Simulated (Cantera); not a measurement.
**Premixed flame**

A freely propagating, adiabatic, planar premixed flame of 5.65 % C₂H₆, 19.8 % O₂, 74.6 % N₂, equivalence ratio 1.0, unburnt at 650 K and 0.987 atm; unity-Lewis-number transport, grid criteria slope 0.08 and curve 0.16, no radiation.

Computed with Cantera and GRI-Mech 3.0 (53 species, 325 reactions). Unity Lewis numbers drop preferential diffusion, which matters most where H2 and H carry the flame. Burning velocities carry a grid error of a few per cent, more on coarse grids.

```json
[
 {"z (mm)": "-0.991", "T (K)": "650", "u (m/s)": "1.16", "x C₂H₆": "0.0565", "x O₂": "0.198", "x HCO": "<1e-8", "x CH₂CO": "2.57e-7", "x C₂H": "<1e-8", "x NO": "<1e-8"},
 {"z (mm)": "-0.661", "T (K)": "653", "u (m/s)": "1.16", "x C₂H₆": "0.0564", "x O₂": "0.197", "x HCO": "<1e-8", "x CH₂CO": "2.12e-6", "x C₂H": "<1e-8", "x NO": "1.42e-8"},
 {"z (mm)": "-0.496", "T (K)": "662", "u (m/s)": "1.18", "x C₂H₆": "0.0558", "x O₂": "0.196", "x HCO": "<1e-8", "x CH₂CO": "1.01e-5", "x C₂H": "<1e-8", "x NO": "7.07e-8"},
 {"z (mm)": "-0.330", "T (K)": "720", "u (m/s)": "1.29", "x C₂H₆": "0.0527", "x O₂": "0.190", "x HCO": "<1e-8", "x CH₂CO": "5.69e-5", "x C₂H": "<1e-8", "x NO": "4.71e-7"},
 {"z (mm)": "-0.165", "T (K)": "1057", "u (m/s)": "1.93", "x C₂H₆": "0.0338", "x O₂": "0.150", "x HCO": "3.74e-7", "x CH₂CO": "0.000345", "x C₂H": "<1e-8", "x NO": "4.83e-6"},
 {"z (mm)": "-0.0826", "T (K)": "1439", "u (m/s)": "2.70", "x C₂H₆": "0.0135", "x O₂": "0.104", "x HCO": "1.38e-5", "x CH₂CO": "0.000663", "x C₂H": "3.82e-8", "x NO": "1.18e-5"},
 {"z (mm)": "0", "T (K)": "1833", "u (m/s)": "3.52", "x C₂H₆": "0.000643", "x O₂": "0.0554", "x HCO": "8.48e-5", "x CH₂CO": "0.000505", "x C₂H": "2.16e-6", "x NO": "2.15e-5"},
 {"z (mm)": "0.0826", "T (K)": "1970", "u (m/s)": "3.80", "x C₂H₆": "1.04e-6", "x O₂": "0.0337", "x HCO": "1.05e-5", "x CH₂CO": "6.32e-5", "x C₂H": "6.86e-7", "x NO": "3.18e-5"},
 {"z (mm)": "0.165", "T (K)": "2014", "u (m/s)": "3.87", "x C₂H₆": "<1e-8", "x O₂": "0.0282", "x HCO": "4.27e-7", "x CH₂CO": "3.07e-6", "x C₂H": "2.17e-8", "x NO": "3.84e-5"},
 {"z (mm)": "0.330", "T (K)": "2073", "u (m/s)": "3.97", "x C₂H₆": "<1e-8", "x O₂": "0.0247", "x HCO": "8.47e-8", "x CH₂CO": "1.56e-8", "x C₂H": "<1e-8", "x NO": "4.69e-5"},
 {"z (mm)": "0.661", "T (K)": "2150", "u (m/s)": "4.09", "x C₂H₆": "<1e-8", "x O₂": "0.0218", "x HCO": "5.40e-8", "x CH₂CO": "<1e-8", "x C₂H": "<1e-8", "x NO": "6.11e-5"},
 {"z (mm)": "1.32", "T (K)": "2238", "u (m/s)": "4.23", "x C₂H₆": "<1e-8", "x O₂": "0.0188", "x HCO": "2.92e-8", "x CH₂CO": "<1e-8", "x C₂H": "<1e-8", "x NO": "8.78e-5"},
 {"z (mm)": "2.64", "T (K)": "2318", "u (m/s)": "4.35", "x C₂H₆": "<1e-8", "x O₂": "0.0157", "x HCO": "1.45e-8", "x CH₂CO": "<1e-8", "x C₂H": "<1e-8", "x NO": "0.000139"}
]
```
x: mole fraction of selected species; z is measured from the peak of heat release.

The laminar burning velocity comes out as 116 cm/s, the thermal thickness comes out as 0.330 mm and the peak x(HCO) is 8.53e-5. The peak x(CH₂CO) comes out as 0.000720, the peak x(C₂H) is 2.52e-6 and the grid points is 140.
